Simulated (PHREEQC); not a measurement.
Synthetic water in mmol/kgw, 50 °C, pH 7.29: Na 429; K 1.42; Ca 57; Mg 18.4; Cl 528; S(6) 28.8; Alkalinity (meq/kgw) 0.0295; Sr 2.55; Li 0.261; Si 0.103; Ba 0.02.

Valence states are taken as typed.

The numbers come from PHREEQC with the Pitzer model, pitzer.dat.

### Question
Give the saturation index SI = log(IAP/K) of Sylvite (KCl), Barite (BaSO4), Kieserite (MgSO4:H2O), Celestite (SrSO4), Mirabilite (Na2SO4:10H2O), Thenardite (Na2SO4), Gypsum (CaSO4:2H2O), before anything precipitates. Which could form?

### Answer
Sylvite -4.63; Barite +1.53; Kieserite -4.28; Celestite +0.86; Mirabilite -3.41; Thenardite -3.28; Gypsum +0.06. Supersaturated: Barite, Celestite, Gypsum. (pH 7.29.)

At this temperature some constants are extrapolated from 25 °C, and those without enthalpy data are left unchanged.
